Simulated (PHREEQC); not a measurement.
PHREEQC input (ion-association model, wateq4f.dat):

```
SOLUTION 1
  temp 78
  units mmol/kgw
  pH 7 charge
  C(4) 2.1
  Na 4.2
END
```

Output (species under 1e-12 mol/kgw left out):

```
Initial solution 1.

-----------------------------Solution composition------------------------------

	Elements           Molality       Moles

	C(4)              2.100e-03   2.100e-03
	Na                4.200e-03   4.200e-03

----------------------------Description of solution----------------------------

                                       pH  =   9.702      Charge balance
                                       pe  =   4.000
                        Activity of water  =   1.000
                 Ionic strength (mol/kgw)  =   4.481e-03
                       Mass of water (kg)  =   1.000e+00
                 Total alkalinity (eq/kg)  =   4.200e-03
                       Total CO2 (mol/kg)  =   2.100e-03
                       Temperature (°C)  =  78.00
                  Electrical balance (eq)  =  -4.457e-13
 Percent error, 100*(Cat-|An|)/(Cat+|An|)  =  -0.00
                               Iterations  =   9
                                  Total H  = 1.110149e+02
                                  Total O  = 5.551374e+01

----------------------------Distribution of species----------------------------

                                               Log       Log       Log    mole V
   Species          Molality    Activity  Molality  Activity     Gamma  cm³/mol

   OH-             1.221e-03   1.126e-03    -2.913    -2.949    -0.035     (0)
   H+              2.136e-10   1.986e-10    -9.670    -9.702    -0.032      0.00
   H2O             5.551e+01   9.999e-01     1.744    -0.000     0.000     18.52
C(4)          2.100e-03
   HCO3-           1.218e-03   1.126e-03    -2.914    -2.948    -0.034     (0)
   CO3-2           5.811e-04   4.252e-04    -3.236    -3.371    -0.136     (0)
   NaCO3-          2.983e-04   2.759e-04    -3.525    -3.559    -0.034     (0)
   NaHCO3          2.278e-06   2.281e-06    -5.642    -5.642     0.000     (0)
   CO2             4.793e-07   4.798e-07    -6.319    -6.319     0.000     (0)
Na            4.200e-03
   Na+             3.899e-03   3.601e-03    -2.409    -2.444    -0.035     (0)
   NaCO3-          2.983e-04   2.759e-04    -3.525    -3.559    -0.034     (0)
   NaHCO3          2.278e-06   2.281e-06    -5.642    -5.642     0.000     (0)

------------------------------Saturation indices-------------------------------

  Phase               SI** log IAP   log K(351 K,   1 atm)

  CO2(g)           -4.43     -6.32   -1.89  CO2
  H2(g)           -27.40    -30.75   -3.34  H2
  H2O(g)           -0.35     -0.00    0.35  H2O
  Nahcolite        -5.26     -5.39   -0.14  NaHCO3
  Natron           -8.69     -8.26    0.43  Na2CO3:10H2O
  O2(g)           -13.26    -16.36   -3.10  O2
  Thermonatrite    -8.07     -8.26   -0.18  Na2CO3:H2O
  Trona           -10.86    -13.65   -2.79  NaHCO3:Na2CO3:2H2O

**For a gas, SI = log10(fugacity). Fugacity = pressure * phi / 1 atm.
  For ideal gases, phi = 1.
```

No solid was allowed to form. Constants without temperature data keep their 25 °C values here. Rows of some solids may be left out of the saturation table. The pe isn't typed and stays at its default of 4, so the indices of metals, sulfur and redox gases mean little. Solids whose constants lack an enthalpy keep their 25 °C log K in the table.
